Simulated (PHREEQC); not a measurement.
0.82 g of hydrous ferric oxide (600 m²/g; 0.2 weak and 0.005 strong sites per Fe, Dzombak-Morel constants, diffuse double layer) in 1 kg of water with 0.005 mol/kgw of an inert sodium salt and 1.3 mmol/kgw CuSO4, at 25 °C; the pH is set by adding NaOH or the inert anion's acid. Oxygen is held at 0.21 atm. No CO2 enters from the air. Nothing may precipitate in this run.

Base run: PHREEQC, ion-association model, wateq4f.dat. Each further column changes one thing. The table gives Cu sorbed (%).

| pH | base | no electrostatic term (-no_edl) | background salt from 0.005 to 0.0005 mol/kgw | oxide from 0.82 to 4.1 g/kgw | 0.00057 mol/kgw CdCl2 added |
|---|---|---|---|---|---|
| 4 | 4.0 | 4.8 | 4.1 | 18.3 | 3.9 |
| 5.33 | 64.3 | 82.9 | 64.8 | 95.5 | 64.2 |
| 6 | 88.1 | 98.7 | 87.7 | 99.7 | 88.1 |
| 6.67 | 94.8 | 99.9 | 94.1 | 100.0 | 94.7 |
| 8 | 86.8 | 99.9 | 86.2 | 100.0 | 81.5 |
| 9.33 | 70.8 | 94.6 | 70.4 | 100.0 | ___ |
| 10 | 68.9 | 62.9 | 69.0 | 100.0 | 28.6 |
| 10.67 | 67.1 | 14.0 | 67.6 | 100.0 | ___ |
| 12 | 54.8 | ___ | 56.2 | 99.5 | 17.7 |

Some entries are withheld; supply them.


- 9.33, 0.00057 mol/kgw CdCl2 added: 35.2
- 10.67, 0.00057 mol/kgw CdCl2 added: 26.5
- 12, no electrostatic term (-no_edl): 0.2

In at least one series the solution becomes supersaturated in solids that the run did not let form, among them Cu(OH)2, Brochantite, Antlerite. The database's constant for dissolved Cu(OH)2 is higher than later reviews accept.
